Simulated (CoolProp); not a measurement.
The fluid at 381.66 K and 1.48 MPa (liquid) is heated at constant pressure to 463.8 K. The same conditions are run with several fluids, on thermodynamics alone (safety and materials aside).

Values from CoolProp's reference Helmholtz-energy equation of state of each fluid (1,2-dichloroethane: Thol 2015; isopentane: Lemmon 2006; benzene: Thol 2012; toluene: Lemmon 2006; tetradecamethylhexasiloxane (MD4M): Thol 2019).

```
fluid                               heat (kJ/kg)  final phase  final density (kg/m³)
----------------------------------  ------------  -----------  ---------------------
1,2-dichloroethane                             ?       liquid                      ?
isopentane                                   445          gas                   33.2
benzene                                      178       liquid                    673
toluene                                      177       liquid                    691
tetradecamethylhexasiloxane (MD4M)           163       liquid                      ?
```

Task: Some entries are withheld; supply them.

Result: 
- 1,2-dichloroethane, heat (kJ/kg): 121
- 1,2-dichloroethane, final density (kg/m³): 958
- tetradecamethylhexasiloxane (MD4M), final density (kg/m³): 726
